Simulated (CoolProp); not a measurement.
The fluid at 476.14 K and 1.23 MPa expands adiabatically to 0.159 MPa with isentropic efficiency 0.8. The same conditions are run with several fluids, on thermodynamics alone (safety and materials aside).

The numbers come from the reference Helmholtz-energy equation of state of each fluid (n-perfluoropentane: Gao 2022; diethyl ether: Thol 2014; R141b: Lemmon 2006; ethane: Bücker 2006; R1123: Akasaka 2020) in CoolProp.

```json
[
 {"fluid": "n-perfluoropentane", "work (kJ/kg)": "20.3", "final temperature (K)": "[?]", "final density (kg/m³)": "12.5"},
 {"fluid": "diethyl ether", "work (kJ/kg)": "77.5", "final temperature (K)": "[?]", "final density (kg/m³)": "3.36"},
 {"fluid": "R141b", "work (kJ/kg)": "[?]", "final temperature (K)": "[?]", "final density (kg/m³)": "5.51"},
 {"fluid": "ethane", "work (kJ/kg)": "189", "final temperature (K)": "[?]", "final density (kg/m³)": "1.48"},
 {"fluid": "R1123", "work (kJ/kg)": "[?]", "final temperature (K)": "[?]", "final density (kg/m³)": "[?]"}
]
```

Question: Complete the blanks.

Answer: 
- n-perfluoropentane, final temperature (K): 449.6
- diethyl ether, final temperature (K): 430.5
- R141b, work (kJ/kg): 48.1
- R141b, final temperature (K): 414.4
- ethane, final temperature (K): 391.3
- R1123, work (kJ/kg): 70.4
- R1123, final temperature (K): 404.7
- R1123, final density (kg/m³): 3.90
